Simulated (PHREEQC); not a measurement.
PHREEQC input (ion-association model, wateq4f.dat):

```
SOLUTION 1
  temp 45
  units mmol/kgw
  pH 7 charge
  F 7.5
  Cl 24
  Ni 12
  S(6) 7.6
  Mn(2) 7.6
END
```

Output (species under 1e-08 mol/kgw left out):

```
Initial solution 1.

-----------------------------Solution composition------------------------------

	Elements           Molality       Moles

	Cl                2.400e-02   2.400e-02
	F                 7.500e-03   7.500e-03
	Mn(2)             7.600e-03   7.600e-03
	Ni                1.200e-02   1.200e-02
	S(6)              7.600e-03   7.600e-03

----------------------------Description of solution----------------------------

                                       pH  =   2.830      Charge balance
                                       pe  =   4.000
                        Activity of water  =   0.999
                 Ionic strength (mol/kgw)  =   5.422e-02
                       Mass of water (kg)  =   1.000e+00
                 Total alkalinity (eq/kg)  =  -7.500e-03
                       Temperature (°C)  =  45.00
                  Electrical balance (eq)  =  -3.967e-14
 Percent error, 100*(Cat-|An|)/(Cat+|An|)  =  -0.00
                               Iterations  =   7
                                  Total H  = 1.110199e+02
                                  Total O  = 5.553662e+01

----------------------------Distribution of species----------------------------

                                               Log       Log       Log    mole V
   Species          Molality    Activity  Molality  Activity     Gamma  cm³/mol

   H+              1.751e-03   1.481e-03    -2.757    -2.830    -0.073      0.00
   H2O             5.551e+01   9.990e-01     1.744    -0.000     0.000     18.19
Cl            2.400e-02
   Cl-             2.346e-02   1.880e-02    -1.630    -1.726    -0.096     (0)
   MnCl+           2.614e-04   2.131e-04    -3.583    -3.672    -0.089     (0)
   NiCl+           2.473e-04   2.004e-04    -3.607    -3.698    -0.091     (0)
   NiCl2           1.351e-05   1.368e-05    -4.869    -4.864     0.005     (0)
   MnCl2           1.727e-06   1.748e-06    -5.763    -5.757     0.005     (0)
   MnCl3-          1.111e-08   9.053e-09    -7.954    -8.043    -0.089     (0)
F             7.500e-03
   HF              5.128e-03   5.192e-03    -2.290    -2.285     0.005     (0)
   F-              2.011e-03   1.608e-03    -2.697    -2.794    -0.097     (0)
   NiF+            1.681e-04   1.362e-04    -3.775    -3.866    -0.091     (0)
   HF2-            4.467e-05   3.573e-05    -4.350    -4.447    -0.097     (0)
   MnF+            3.799e-05   3.096e-05    -4.420    -4.509    -0.089     (0)
   H2F2            3.284e-05   3.325e-05    -4.484    -4.478     0.005     (0)
Mn(2)         7.600e-03
   Mn+2            6.041e-03   2.782e-03    -2.219    -2.556    -0.337     (0)
   MnSO4           1.257e-03   1.273e-03    -2.901    -2.895     0.005     (0)
   MnCl+           2.614e-04   2.131e-04    -3.583    -3.672    -0.089     (0)
   MnF+            3.799e-05   3.096e-05    -4.420    -4.509    -0.089     (0)
   MnCl2           1.727e-06   1.748e-06    -5.763    -5.757     0.005     (0)
   MnCl3-          1.111e-08   9.053e-09    -7.954    -8.043    -0.089     (0)
Ni            1.200e-02
   Ni+2            9.843e-03   4.243e-03    -2.007    -2.372    -0.365     (0)
   NiSO4           1.728e-03   1.750e-03    -2.762    -2.757     0.005     (0)
   NiCl+           2.473e-04   2.004e-04    -3.607    -3.698    -0.091     (0)
   NiF+            1.681e-04   1.362e-04    -3.775    -3.866    -0.091     (0)
   NiCl2           1.351e-05   1.368e-05    -4.869    -4.864     0.005     (0)
   Ni(SO4)2-2      3.340e-07   1.440e-07    -6.476    -6.842    -0.365     (0)
S(6)          7.600e-03
   SO4-2           4.102e-03   1.800e-03    -2.387    -2.745    -0.358     (0)
   NiSO4           1.728e-03   1.750e-03    -2.762    -2.757     0.005     (0)
   MnSO4           1.257e-03   1.273e-03    -2.901    -2.895     0.005     (0)
   HSO4-           5.112e-04   4.141e-04    -3.291    -3.383    -0.091     (0)
   Ni(SO4)2-2      3.340e-07   1.440e-07    -6.476    -6.842    -0.365     (0)

------------------------------Saturation indices-------------------------------

  Phase               SI** log IAP   log K(318 K,   1 atm)

  Birnessite      -26.84     16.76   43.60  MnO2
  Bunsenite        -8.06      3.29   11.35  NiO
  H2(g)           -13.66    -16.89   -3.23  H2
  H2O(g)           -1.03     -0.00    1.03  H2O
  Hausmannite     -33.43     22.97   56.39  Mn3O4
  Manganite       -15.41      9.93   25.34  MnOOH
  MnCl2:4H2O       -9.52     -6.01    3.51  MnCl2:4H2O
  MnSO4            -7.26     -5.30    1.96  MnSO4
  Morenosite       -2.90     -5.12   -2.22  NiSO4:7H2O
  Ni(OH)2          -8.92      3.29   12.20  Ni(OH)2
  Ni4(OH)6SO4     -27.26      4.74   32.00  Ni4(OH)6SO4
  Nsutite         -25.80     16.76   42.56  MnO2
  O2(g)           -49.54    -52.55   -3.01  O2
  Pyrochroite     -12.10      3.10   15.20  Mn(OH)2
  Pyrolusite      -21.62     16.76   38.38  MnO2
  Retgersite       -3.13     -5.12   -1.99  NiSO4:6H2O

**For a gas, SI = log10(fugacity). Fugacity = pressure * phi / 1 atm.
  For ideal gases, phi = 1.
```

No solid was allowed to form. Constants without temperature data keep their 25 °C values here. Rows of some solids may be left out of the saturation table. The pe isn't typed and stays at its default of 4, so the indices of metals, sulfur and redox gases mean little. Solids whose constants lack an enthalpy keep their 25 °C log K in the table.
